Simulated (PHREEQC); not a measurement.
Dissolve 73 mmol/kgw FeCl3 and 0.33 mmol/kgw NaHCO3 at 37 °C. Closed to the air; pH follows from the charge balance.

All values are PHREEQC results (ion-association model, phreeqc.dat), not measurements.

**Question.** Give the saturation index SI = log(IAP/K) of Goethite (FeOOH), Hematite (Fe2O3), before anything precipitates. Which could form?

**Answer.** Goethite +4.15; Hematite +10.37. Supersaturated: Goethite, Hematite. (pH 1.84.)

At this temperature some constants are extrapolated from 25 °C, and those without enthalpy data are left unchanged.
